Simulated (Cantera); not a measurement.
Input: 1 mol CH₃SiH₃, 0.044 mol CH₄, a varied amount of H₂, at 1.50 mbar.

Method: chemical equilibrium by Gibbs-energy minimisation in Cantera with the NASA 1993 tables (ideal gas, pure condensed phases). Candidate condensed phases: C, C₆H₆, C₇H₈, C₈H₁₈, Si, SiC; 87 gas species. The feed counts by its element totals alone. Rates play no part.

Stable condensed phases, one row left out:

```
T in °C \ n(H₂) in mol
           60   88  130  190  280  420  620  910 1300 2000
   2250     A    A    A    A    A    A    A    A    A    A
   2175     A    A    A    A    A    A    A    A    A    A
   2100     B    A    A    A    A    A    A    A    A    A
   2025     B    B    A    A    A    A    A    A    A    A
   1950     B    B    B    A    A    A    A    A    A    A
   1875     B    B    B    B    A    A    A    A    A    A
   1800     C    C    C    B    B    A    A    A    A    A
   1650     C    C    D    D    D    D    D    D    D    A
   1575     C    C    D    D    D    D    D    D    D    D
   1500     C    C    C    D    D    D    D    D    D    D
   1425     C    C    C    C    C    D    D    D    D    D
   1350     C    C    C    C    C    C    D    D    D    D
   1275     C    C    C    C    C    C    C    C    D    D
```

A: gas only; B: C; C: C + SiC; D: SiC.

Problem. Give the row for 1725 °C.

Solution. 60: C + SiC; 88: C + SiC; 130: C + SiC; 190: C + SiC; 280: C + SiC; 420: C + SiC; 620: C; 910: gas only; 1300: gas only; 2000: gas only.
